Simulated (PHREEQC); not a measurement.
2.6 g of hydrous ferric oxide (600 m²/g; 0.2 weak and 0.005 strong sites per Fe, Dzombak-Morel constants, diffuse double layer) in 1 kg of water with 0.001 mol/kgw of an inert sodium salt and 0.00046 mol CuCl2, at 25 °C; the pH is set by adding NaOH or the inert anion's acid. Oxygen is held at 0.21 atm. The system is closed to CO2. Nothing may precipitate in this run.

The series has 13 steps of pH, from 3 to 9.

Equilibrium calculation in PHREEQC: ion-association model, wateq4f.dat.

**Question.** Near which pH is half of the Cu sorbed, and on which side is more sorbed?

**Answer.** Near pH 4.6, with more sorbed at higher pH.

The database's constant for dissolved Cu(OH)2 is higher than later reviews accept. The oxide is taken as insoluble; below pH 4 it would dissolve.
